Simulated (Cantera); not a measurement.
Feed: 1 mol Si, 0.0027 mol H₂O, 1.2 mol H₂.

Method: chemical equilibrium by Gibbs-energy minimisation in Cantera with the NASA 1993 tables (ideal gas, pure condensed phases). Candidate condensed phases: H₂O, Si, SiO₂; 18 gas species. Mutual solubility and eutectic melting of coexisting phases are not modelled. The tables hold silica as quartz up to 1696 K and as liquid above; real silica turns to tridymite and cristobalite and melts near 1996 K. Gases not in the tables: Si(OH)₄. Equilibrium is a limit: real reactors are often held back by kinetics, nucleation or transport.

**Question.** What condenses at these points (T in K, P in Pa): (1375, 0.10); (1375, 0.10); (1075, 130000); (1450, 0.75); (1450, 18000); (1675, 0.10)?

**Answer.** 
```
T (K)  P in Pa  condensed phases  Si condensed (%)
-----  -------  ----------------  ----------------
1375      0.10                Si              99.7
1375      0.10                Si              99.7
1075    130000         Si + SiO₂             100.0
1450      0.75                Si              99.7
1450     18000         Si + SiO₂              99.9
1675      0.10          gas only               0.0
```
